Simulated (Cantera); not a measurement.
A freely propagating, adiabatic, planar premixed flame of 7.75 % C₂H₆, 19.4 % O₂, 72.9 % N₂, unburnt at 475 K and 0.220 bar; mixture-averaged transport, grid criteria slope 0.08 and curve 0.16, no radiation.

Computed with Cantera and GRI-Mech 3.0 (53 species, 325 reactions). Burning velocities carry a grid error of a few per cent, more on coarse grids.

**Question.** Predict: laminar burning velocity; thermal thickness; peak x(CH₂CO); peak x(H₂O₂); peak x(CH₂O); peak x(CH₄).

**Answer.** 
```
Property                     Result
------------------------  ---------
laminar burning velocity  82.6 cm/s
thermal thickness           1.48 mm
peak x(CH₂CO)               0.00108
peak x(H₂O₂)                4.63e-5
peak x(CH₂O)                0.00239
peak x(CH₄)                 0.00542
```
